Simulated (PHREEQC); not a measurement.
Part of a PHREEQC output (ion-association model, phreeqc.dat) (species under 1e-09 mol/kgw left out):

```
Initial solution 1.

-----------------------------Solution composition------------------------------

	Elements           Molality       Moles

	Cl                6.600e-04   6.600e-04
	F                 2.100e-03   2.100e-03
	Fe(3)             2.200e-04   2.200e-04

----------------------------Description of solution----------------------------

                                       pH  =   2.958      Charge balance
                                       pe  =   4.000
    Specific Conductance (µS/cm,  25°C)  = 470
                        Density (g/cm³)  =   0.99750
                               Volume (L)  =   1.00258
                        Activity of water  =   1.000
                 Ionic strength (mol/kgw)  =   1.273e-03
                       Mass of water (kg)  =   1.000e+00
                 Total alkalinity (eq/kg)  =  -2.540e-03
                       Temperature (°C)  =  25.00
                           Pressure (atm)  = 10.00
                  Electrical balance (eq)  =   1.083e-15
 Percent error, 100*(Cat-|An|)/(Cat+|An|)  =   0.00
                               Iterations  =  11
                                  Total H  = 1.110145e+02
                                  Total O  = 5.550622e+01

----------------------------Distribution of species----------------------------

                                               Log       Log       Log    mole V
   Species          Molality    Activity  Molality  Activity     Gamma  cm³/mol

   H+              1.143e-03   1.100e-03    -2.942    -2.958    -0.016      0.00
   H2O             5.551e+01   9.999e-01     1.744    -0.000     0.000     18.06
Cl            6.600e-04
   Cl-             6.600e-04   6.340e-04    -3.180    -3.198    -0.017     18.08
F             2.100e-03
   HF              9.549e-04   9.552e-04    -3.020    -3.020     0.000     12.52
   F-              6.056e-04   5.817e-04    -3.218    -3.235    -0.017     -1.29
   FeF2+           1.137e-04   1.093e-04    -3.944    -3.961    -0.017     (0)
   FeF3            1.007e-04   1.007e-04    -3.997    -3.997     0.000     (0)
   FeF+2           5.532e-06   4.722e-06    -5.257    -5.326    -0.069     (0)
   HF2-            2.210e-06   2.124e-06    -5.656    -5.673    -0.017     22.07
Fe(3)         2.200e-04
   FeF2+           1.137e-04   1.093e-04    -3.944    -3.961    -0.017     (0)
   FeF3            1.007e-04   1.007e-04    -3.997    -3.997     0.000     (0)
   FeF+2           5.532e-06   4.722e-06    -5.257    -5.326    -0.069     (0)
   FeOH+2          3.545e-08   3.026e-08    -7.450    -7.519    -0.069     (0)
   Fe(OH)2+        9.535e-09   9.167e-09    -8.021    -8.038    -0.017     (0)
   Fe+3            7.206e-09   5.124e-09    -8.142    -8.290    -0.148     (0)

------------------------------Saturation indices-------------------------------

  Phase               SI** log IAP   log K(298 K,  10 atm)

  Fe(OH)3(a)       -4.30      0.58    4.88  Fe(OH)3
  Goethite          1.59      0.58   -1.00  FeOOH
  H2(g)           -13.97    -17.07   -3.11  H2
  H2O(g)           -1.50     -0.00    1.50  H2O
  Hematite          5.18      1.17   -4.01  Fe2O3
  O2(g)           -55.35    -58.25   -2.90  O2

**For a gas, SI = log10(fugacity). Fugacity = pressure * phi / 1 atm.
  For ideal gases, phi = 1.
```

Problem. What share of the F does its main species hold, and what mean charge does dissolved F carry?

Solution. HF holds 45 % of the F; over all its species the charge per F is -0.23.

No solid was allowed to form. Examples of supersaturated solids here: Hematite (slow to form), Goethite (slow to form). Others may be too. Complexes and solids missing from the database can't appear. Fluoro complexes past AlF4- and FeF3 are missing from the database. Rows of some solids may be left out of the saturation table. The pe isn't typed and stays at its default of 4, so the indices of metals, sulfur and redox gases mean little. The printed conductance leaves out ions that have no diffusion coefficient in the database.
